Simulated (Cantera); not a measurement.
Charge: 1 mol C2F6, 0.017 mol Si, 2 mol H2, at 1225 K and 10.0 Torr.

Equilibrium computed with Cantera from the NASA thermochemical tables; the gas is ideal and each condensed phase is pure. Candidate condensed phases: C, C6H6, C7H8, C8H18, Si, SiC; 113 gas species. The feed counts by its element totals alone. Gases not in the tables: C2F6 and larger saturated fluorocarbons. Kinetics and transport are ignored.

Base state: HF 0.889, CF4 0.107, SiF4 0.00378 (mole fractions); condensed: C(graphite).

Problem. What changes in the equilibrium state with this change: C2F6 replaced by CHF3?

Solution. 
```
species            before    after
----------------  -------  -------
HF                  0.889    0.736
H2                3.61e-9    0.260
SiF4              0.00378  0.00427
CF4                 0.107    <1e-9
CH4                 <1e-9  1.18e-5
C(graphite), mol     1.52    1.000
```

Problem. What changes in the equilibrium state with this change: temperature from 1225 K to 1875 K?

Solution. 
| species | before | after |
|---|---|---|
| HF | 0.889 | 0.881 |
| CF4 | 0.107 | 0.0998 |
| CF2 | 7.80e-7 | 0.0101 |
| SiF4 | 0.00378 | 0.00375 |
| F | 9.67e-8 | 0.00454 |
| CF | <1e-9 | 1.09e-5 |
| CF3 | 2.89e-7 | 0.000615 |
| C(graphite), mol | 1.52 | 1.50 |
